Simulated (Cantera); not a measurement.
**Thermodynamics of sublimation and decomposition of ceramics, feed SiC + H2**

Feed: 1 mol SiC, 1.6 mol H2.

These are equilibrium values from Cantera (NASA tables, ideal gas, pure condensed phases), not measurements of a reactor. Candidate condensed phases: C, C6H6, C7H8, C8H18, Si, SiC; 87 gas species. Mutual solubility and eutectic melting of coexisting phases are not modelled. Equilibrium is a limit: real reactors are often held back by kinetics, nucleation or transport.

Stable condensed phases:

```
T in K \ P in Pa
               1       4      16      63     250    1000    4000   16000   63000  250000 1000000
   2773        A       A       A       A       B       B       B       C       D       D       E
   2748        A       A       A       A       B       B       B       C       D       D       E
   2723        A       A       A       B       B       B       B       C       D       D       E
   2698        A       A       A       B       B       B       C       C       D       D       E
   2673        A       A       A       B       B       B       C       D       D       D       E
   2648        A       A       B       B       B       B       C       D       D       D       E
   2623        A       A       B       B       B       B       C       D       D       D       E
   2598        A       A       B       B       B       B       C       D       D       D       D
   2573        A       A       B       B       B       B       C       D       D       D       D
   2548        A       B       B       B       B       C       C       D       D       D       D
   2523        A       B       B       B       B       C       C       D       D       D       D
   2498        A       B       B       B       B       C       C       D       D       D       D
   2473        B       B       B       B       B       C       C       D       D       D       D
   2448        B       B       B       B       B       C       C       D       D       D       D
```

A: gas only; B: C; C: C + SiC; D: SiC; E: Si + SiC.
